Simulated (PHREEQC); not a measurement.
Consider water at 70 °C with 0.0011 mol HBr and 0.065 mol AlCl3 per kg of water. Closed to the air; pH follows from the charge balance.

Computed with PHREEQC (ion-association model, phreeqc.dat).

Task: Give the saturation index SI = log(IAP/K) of Al(OH)3(a) (Al(OH)3), Gibbsite (Al(OH)3), before anything precipitates. Which could form?

Result: Al(OH)3(a) -2.51; Gibbsite -0.18. All of them are undersaturated. (pH 2.68.)

At this temperature some constants are extrapolated from 25 °C, and those without enthalpy data are left unchanged.
